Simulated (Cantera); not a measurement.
Feed: 1 mol Ti(NMe₂)₄, 0.43 mol O₂, 1.7 mol N₂, equilibrated at 1400 °C and 0.0320 bar.

Method: chemical equilibrium by Gibbs-energy minimisation in Cantera with the NASA 1993 tables (ideal gas, pure condensed phases). Candidate condensed phases: C, C₆H₆, C₇H₈, C₈H₁₈, H₂O, Ti, TiC, TiN, TiO, TiO₂, Ti₂O₃, Ti₃O₅, Ti₄O₇; 139 gas species. The feed counts by its element totals alone. TiC: taken at fixed stoichiometry. The numbers say what is thermodynamically allowed, not how fast it happens.

Q: What is the equilibrium state?

A: 
```json
{
 "x(H₂)": "0.723",
 "x(N₂)": "0.223",
 "x(CO)": "0.0519",
 "x(HCN)": "0.00127",
 "x(H)": "0.000542",
 "x(C₂H₂ (acetylene))": "4.13e-5",
 "x(HNC)": "3.54e-5",
 "x(CH₄)": "2.03e-5",
 "n(C(graphite))": "6.12 mol",
 "n(TiC(s))": "1.00 mol",
 "gas_amount": "16.56 mol",
 "log10 activity of Ti(β) (absent)": "-5.09",
 "log10 activity of Ti₂O₃(s) (absent)": "-9.36",
 "log10 activity of Ti₃O₅(s) (absent)": "-15.53"
}
```
